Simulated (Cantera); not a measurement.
Ignition delay

Mixture: 4.98 % C2H4, 15.4 % O2, 79.6 % N2, equivalence ratio 0.97, at 16.8 atm, adiabatic and at constant volume. Ignition delay is the time to a rise of 400 K.

Computed with Cantera and GRI-Mech 3.0 (53 species, 325 reactions). GRI-Mech 3.0 was tuned for natural gas; its chemistry of ethylene as a main component is partial and can be far from experiment. The pressure lies above the range GRI-Mech 3.0 was tuned for (to about 10 atm).

| T0 (K) | delay (ms) |
|---|---|
| 1025 | 46.0 |
| 1100 | 11.2 |
| 1175 | 2.18 |
| 1250 | 0.388 |
| 1325 | 0.0793 |
| 1400 | 0.0193 |

- apparent activation energy between 1250 and 1400 K = 290 kJ/mol
